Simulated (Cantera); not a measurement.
Dilute partial oxidation

An isothermal, constant-pressure homogeneous reactor starts with 1.17 % C2H6, 1.65 % O2, 97.2 % N2, equivalence ratio 2.5, at 1525 K and 4200 Torr.

Computed with Cantera and GRI-Mech 3.0 (53 species, 325 reactions).

| t (s) | x C2H6 | x O2 | x HCN | x C2H4 | x CH3 |
|---|---|---|---|---|---|
| 3.00e-5 | 0.00709 | 0.0155 | 5.43e-9 | 0.00353 | 0.000307 |
| 0.000123 | 0.000183 | 0.00726 | 3.44e-7 | 0.00314 | 0.000186 |
| 0.000506 | 4.30e-5 | 0.00228 | 7.81e-7 | 0.000594 | 5.80e-5 |
| 0.00208 | 1.39e-5 | 0.000741 | 8.82e-7 | 0.000170 | 2.16e-5 |
| 0.00855 | 3.39e-6 | 0.000190 | 9.06e-7 | 6.79e-5 | 8.01e-6 |
| 0.0351 | 8.96e-7 | 2.59e-5 | 9.11e-7 | 4.55e-5 | 3.65e-6 |
| 0.144 | 5.79e-7 | 1.27e-7 | 9.13e-7 | 4.53e-5 | 2.88e-6 |
| 0.593 | 4.00e-7 | <1e-12 | 9.04e-7 | 4.93e-5 | 2.40e-6 |
| 2.43 | 2.14e-7 | <1e-12 | 8.54e-7 | 5.03e-5 | 1.75e-6 |
| 10.0 | 1.10e-7 | <1e-12 | 6.93e-7 | 3.88e-5 | 1.24e-6 |
x: mole fraction; the columns are a selection and need not sum to one.

Equilibrium at this temperature and pressure: C2H6 <1e-12, O2 <1e-12, HCN 1.65e-7, C2H4 <1e-12, CH3 6.64e-12 (gas phase only).
